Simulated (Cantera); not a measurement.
Cantera run:

```python
import numpy as np
import cantera as ct

gas_names = """
    C CCL CCL2 CCL3 CCL4 CH CHCL CHCL3 CH2 CH2CL2 CH3 CH3CL CH4 C2 C2CL2 C2CL4 C2CL6 C2H C2HCL
    C2H2,acetylene C2H2,vinylidene C2H3,vinyl C2H4 C2H5 C2H6 C3 C3H3,propargyl C3H4,allene C3H4,propyne
    C3H4,cyclo- C3H5,allyl C3H6,propylene C3H6,cyclo- C3H7,n-propyl C3H7,i-propyl C3H8 C4 C4H2
    C4H4,1,3-cyclo- C4H6,butadiene C4H6,2-butyne C4H6,cyclo- C4H8,1-butene C4H8,cis2-buten
    C4H8,tr2-butene C4H8,isobutene C4H8,cyclo- C4H9,n-butyl C4H9,i-butyl C4H9,s-butyl C4H9,t-butyl
    C4H10,isobutane C4H10,n-butane C5 C5H6,1,3cyclo- C5H8,cyclo- C5H10,1-pentene C5H10,cyclo-
    C5H11,pentyl C5H11,t-pentyl C5H12,n-pentane C5H12,i-pentane CH3C(CH3)2CH3 C6H2 C6H5,phenyl C6H6
    C6H10,cyclo- C6H12,1-hexene C6H12,cyclo- C6H13,n-hexyl C7H7,benzyl C7H8 C7H14,1-heptene
    C7H15,n-heptyl C7H16,n-heptane C8H8,styrene C8H10,ethylbenz C8H16,1-octene C8H17,n-octyl
    C8H18,isooctane C8H18,n-octane C9H19,n-nonyl C10H8,naphthale C10H21,n-decyl C12H9,o-bipheny
    C12H10,bipheny CL CL2 H HCL H2
""".split()
cond_names = """
    C(gr) C6H6(L) C7H8(L) C8H18(L),n-octa
""".split()


def load(file, names, dense=False):
    # The tables refer to 1 bar. Condensed volumes are neglected.
    table = {s.name: s for s in ct.Species.list_from_file(file)}
    out = []
    for n in names:
        d = dict(table[n].input_data)
        d["thermo"] = dict(d["thermo"], **{"reference-pressure": 1e5})
        if dense:
            d["equation-of-state"] = {"model": "constant-volume", "density": "1e6 g/cm^3"}
        out.append(ct.Species.from_dict(d))
    return out


gas = ct.Solution(thermo="ideal-gas", species=load("nasa_gas.yaml", gas_names))
cond = {s.name: ct.Solution(thermo="fixed-stoichiometry", species=[s], name=s.name)
        for s in load("nasa_condensed.yaml", cond_names, dense=True)}
atoms = {
    'CH3Cl': {'C': 1, 'H': 3, 'CL': 1},
    'H2': {'H': 2},
}
top_T = {'C(gr)': 4500}  # K; cautious upper limits of use, not melting points


def equilibrate(T, P, feed):
    n = {}
    for name, mol in feed.items():
        for a, k in atoms[name].items():
            n[a] = n.get(a, 0.0) + k * mol
    gas.TPX = T, P, n
    mass = sum(n.values()) * gas.mean_molecular_weight
    gas.equilibrate("TP")
    valid = [c for c in cond.values() if c.min_temp <= T <= top_T.get(c.name, c.max_temp)]
    mix = ct.Mixture([(gas, mass / gas.mean_molecular_weight)] + [(c, 0.0) for c in valid])
    mix.T, mix.P = T, P
    mix.equilibrate("TP", solver="vcs", rtol=1e-11, max_steps=5000)
    return mix


results = []
feed = {'CH3Cl': 1, 'H2': 0.83}  # mol
T = 1850  # K
for P in [1, 4.2, 18, 75, 320, 1300, 5600, 24000, 100000]:
    mix = equilibrate(T, P, feed)
    results.append((T, P, feed, dict(zip(mix.species_names, mix.species_moles))))

top = {s: max(r[3][s] / sum(r[3][g] for g in gas_names) for r in results) for s in gas_names}
cols = sorted((s for s in top if top[s] > 1e-06), key=lambda s: -top[s])[:5]
seen = [c for c in cond_names if any(r[3].get(c, 0) > 1e-12 for r in results)]
print("log10 of partial pressures in bar; condensed amounts in mol")
print(f"{'P/Pa':>10s}" + "".join(f"{s[:9]:>10s}" for s in cols + seen))
for T, P, feed, n in results:
    ng = sum(n[g] for g in gas_names)
    print(f"{P:10.4g}" + "".join(f"{np.log10(max(n[s] / ng * P / 1e5, 1e-99)):10.3f}" for s in cols)
          + "".join(f"{n.get(c, 0):10.4g}" for c in seen))
```

It prints:

```
log10 of partial pressures in bar; condensed amounts in mol
      P/Pa        H2       HCL         H        CL       CH4     C(gr)
         1    -5.259    -5.561    -5.898    -6.320   -13.702    0.9991
       4.2    -4.600    -4.883    -5.569    -5.970   -12.384    0.9991
        18    -3.950    -4.223    -5.244    -5.635   -11.085    0.9991
        75    -3.322    -3.590    -4.930    -5.316    -9.829     0.999
       320    -2.688    -2.953    -4.613    -4.997    -8.560     0.999
      1300    -2.077    -2.341    -4.307    -4.690    -7.339     0.999
      5600    -1.442    -1.705    -3.990    -4.372    -6.068     0.999
   2.4e+04    -0.810    -1.072    -3.674    -4.055    -4.803    0.9988
     1e+05    -0.190    -0.452    -3.364    -3.745    -3.564    0.9982
```

Equilibrium computed with Cantera from the NASA thermochemical tables; the gas is ideal and each condensed phase is pure.
